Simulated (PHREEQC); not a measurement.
PHREEQC input (ion-association model, wateq4f.dat):

```
SOLUTION 1
  temp 25
  units mol/kgw
  pH 7 charge
  F 0.25
  N(-3) 0.015
  Cl 0.00068
END
```

Output (species under 1e-12 mol/kgw left out):

```
Initial solution 1.

-----------------------------Solution composition------------------------------

	Elements           Molality       Moles

	Cl                6.800e-04   6.800e-04
	F                 2.500e-01   2.500e-01
	N(-3)             1.500e-02   1.500e-02

----------------------------Description of solution----------------------------

                                       pH  =   2.159      Charge balance
                                       pe  =   4.000
                        Activity of water  =   0.996
                 Ionic strength (mol/kgw)  =   2.283e-02
                       Mass of water (kg)  =   1.000e+00
                 Total alkalinity (eq/kg)  =  -2.357e-01
                       Temperature (°C)  =  25.00
                  Electrical balance (eq)  =  -3.905e-13
 Percent error, 100*(Cat-|An|)/(Cat+|An|)  =  -0.00
                               Iterations  =   9
                                  Total H  = 1.113081e+02
                                  Total O  = 5.550622e+01

----------------------------Distribution of species----------------------------

                                               Log       Log       Log    mole V
   Species          Molality    Activity  Molality  Activity     Gamma  cm³/mol

   H+              7.830e-03   6.927e-03    -2.106    -2.159    -0.053      0.00
   OH-             1.675e-12   1.440e-12   -11.776   -11.842    -0.066     (0)
   H2O             5.551e+01   9.962e-01     1.744    -0.002     0.000     18.07
Cl            6.800e-04
   Cl-             6.800e-04   5.851e-04    -3.167    -3.233    -0.065     (0)
F             2.500e-01
   HF              1.308e-01   1.315e-01    -0.883    -0.881     0.002     (0)
   H2F2            4.481e-02   4.505e-02    -1.349    -1.346     0.002     (0)
   F-              1.472e-02   1.266e-02    -1.832    -1.898    -0.066     (0)
   HF2-            7.428e-03   6.385e-03    -2.129    -2.195    -0.066     (0)
N(-3)         1.500e-02
   NH4+            1.500e-02   1.296e-02    -1.824    -1.887    -0.063     (0)
   NH3             1.066e-09   1.066e-09    -8.972    -8.972     0.000     (0)

------------------------------Saturation indices-------------------------------

  Phase               SI** log IAP   log K(298 K,   1 atm)

  H2(g)           -12.32    -15.47   -3.15  H2
  H2O(g)           -1.51     -0.00    1.51  H2O
  NH3(g)          -10.74     -8.97    1.77  NH3
  O2(g)           -58.55    -61.45   -2.89  O2

**For a gas, SI = log10(fugacity). Fugacity = pressure * phi / 1 atm.
  For ideal gases, phi = 1.
```

This is a speciation only: nothing precipitates in the calculation. wateq4f.dat counts part of the HF as a dimer, H2F2, which phreeqc.dat doesn't know; its constant is uncertain. Rows of some solids may be left out of the saturation table. The pe isn't typed and stays at its default of 4, so the indices of metals, sulfur and redox gases mean little.
